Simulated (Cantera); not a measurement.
A Cantera script and what it prints.

```python
import numpy as np
import cantera as ct

gas_names = [...]  # 47 gases of nasa_gas.yaml made of Cl, H, N, O, Si
cond_names = """
    H2O(s) H2O(L) NH4CL(a) NH4CL(b) Si(cr) Si(L) SiO2(Lqz) SiO2(hqz) SiO2(L) Si2N2O(s) Si3N4(a)
""".split()


# ... load() reads the species with a 1 bar reference pressure and builds the phases ...
atoms = {
    'SiCl4': {'Si': 1, 'CL': 4},
    'N2O': {'N': 2, 'O': 1},
    'H2': {'H': 2},
}
top_T = {'Si2N2O(s)': 2100, 'Si3N4(a)': 2400}  # K; cautious upper limits of use, not melting points


# ... equilibrate(T, P, feed) seeds the gas with the atoms and calls Mixture.equilibrate('TP', solver="vcs", rtol=1e-11, max_steps=5000) ...
results = []
feed = {'SiCl4': 1, 'N2O': 10, 'H2': 0.27}  # mol
for P in [5, 17, 59, 210, 710, 2400, 8400, 29000, 100000]:
    for T in [923, 1023, 1123, 1223, 1323, 1423, 1523, 1623, 1723, 1823, 1923, 2023, 2123]:
        mix = equilibrate(T, P, feed)
        results.append((T, P, feed, dict(zip(mix.species_names, mix.species_moles))))

for T, P, feed, n in results:
    print(f"{T:7g} {P:10.4g}  " + (" + ".join(c for c in cond_names if n.get(c, 0) > 1e-12) or "gas only"))
```

Result:

```
    923          5  SiO2(hqz)
   1023          5  SiO2(hqz)
   1123          5  SiO2(hqz)
   1223          5  SiO2(hqz)
   1323          5  SiO2(hqz)
   1423          5  SiO2(hqz)
   1523          5  SiO2(hqz)
   1623          5  SiO2(hqz)
   1723          5  SiO2(L)
   1823          5  SiO2(L)
   1923          5  SiO2(L)
   2023          5  gas only
   2123          5  gas only
    923         17  SiO2(hqz)
   1023         17  SiO2(hqz)
   1123         17  SiO2(hqz)
   1223         17  SiO2(hqz)
   1323         17  SiO2(hqz)
   1423         17  SiO2(hqz)
   1523         17  SiO2(hqz)
   1623         17  SiO2(hqz)
   1723         17  SiO2(L)
   1823         17  SiO2(L)
   1923         17  SiO2(L)
   2023         17  SiO2(L)
   2123         17  gas only
    923         59  SiO2(hqz)
   1023         59  SiO2(hqz)
   1123         59  SiO2(hqz)
   1223         59  SiO2(hqz)
   1323         59  SiO2(hqz)
   1423         59  SiO2(hqz)
   1523         59  SiO2(hqz)
   1623         59  SiO2(hqz)
   1723         59  SiO2(L)
   1823         59  SiO2(L)
   1923         59  SiO2(L)
   2023         59  SiO2(L)
   2123         59  SiO2(L)
    923        210  SiO2(hqz)
   1023        210  SiO2(hqz)
   1123        210  SiO2(hqz)
   1223        210  SiO2(hqz)
   1323        210  SiO2(hqz)
   1423        210  SiO2(hqz)
   1523        210  SiO2(hqz)
   1623        210  SiO2(hqz)
   1723        210  SiO2(L)
   1823        210  SiO2(L)
   1923        210  SiO2(L)
   2023        210  SiO2(L)
   2123        210  SiO2(L)
    923        710  SiO2(hqz)
   1023        710  SiO2(hqz)
   1123        710  SiO2(hqz)
   1223        710  SiO2(hqz)
   1323        710  SiO2(hqz)
   1423        710  SiO2(hqz)
   1523        710  SiO2(hqz)
   1623        710  SiO2(hqz)
   1723        710  SiO2(L)
   1823        710  SiO2(L)
   1923        710  SiO2(L)
   2023        710  SiO2(L)
   2123        710  SiO2(L)
    923       2400  SiO2(hqz)
   1023       2400  SiO2(hqz)
   1123       2400  SiO2(hqz)
   1223       2400  SiO2(hqz)
   1323       2400  SiO2(hqz)
   1423       2400  SiO2(hqz)
   1523       2400  SiO2(hqz)
   1623       2400  SiO2(hqz)
   1723       2400  SiO2(L)
   1823       2400  SiO2(L)
   1923       2400  SiO2(L)
   2023       2400  SiO2(L)
   2123       2400  SiO2(L)
    923       8400  SiO2(hqz)
   1023       8400  SiO2(hqz)
   1123       8400  SiO2(hqz)
   1223       8400  SiO2(hqz)
   1323       8400  SiO2(hqz)
   1423       8400  SiO2(hqz)
   1523       8400  SiO2(hqz)
   1623       8400  SiO2(hqz)
   1723       8400  SiO2(L)
   1823       8400  SiO2(L)
   1923       8400  SiO2(L)
   2023       8400  SiO2(L)
   2123       8400  SiO2(L)
    923    2.9e+04  SiO2(hqz)
   1023    2.9e+04  SiO2(hqz)
   1123    2.9e+04  SiO2(hqz)
   1223    2.9e+04  SiO2(hqz)
   1323    2.9e+04  SiO2(hqz)
   1423    2.9e+04  SiO2(hqz)
   1523    2.9e+04  SiO2(hqz)
   1623    2.9e+04  SiO2(hqz)
   1723    2.9e+04  SiO2(L)
   1823    2.9e+04  SiO2(L)
   1923    2.9e+04  SiO2(L)
   2023    2.9e+04  SiO2(L)
   2123    2.9e+04  SiO2(L)
    923      1e+05  SiO2(hqz)
   1023      1e+05  SiO2(hqz)
   1123      1e+05  SiO2(hqz)
   1223      1e+05  SiO2(hqz)
   1323      1e+05  SiO2(hqz)
   1423      1e+05  SiO2(hqz)
   1523      1e+05  SiO2(hqz)
   1623      1e+05  SiO2(hqz)
   1723      1e+05  SiO2(L)
   1823      1e+05  SiO2(L)
   1923      1e+05  SiO2(L)
   2023      1e+05  SiO2(L)
   2123      1e+05  SiO2(L)
```

Method: chemical equilibrium by Gibbs-energy minimisation in Cantera with the NASA 1993 tables (ideal gas, pure condensed phases). The tables' values for SiCl3 are old estimates. The tables hold silica as quartz up to 1696 K and as liquid above; real silica turns to tridymite and cristobalite and melts near 1996 K.
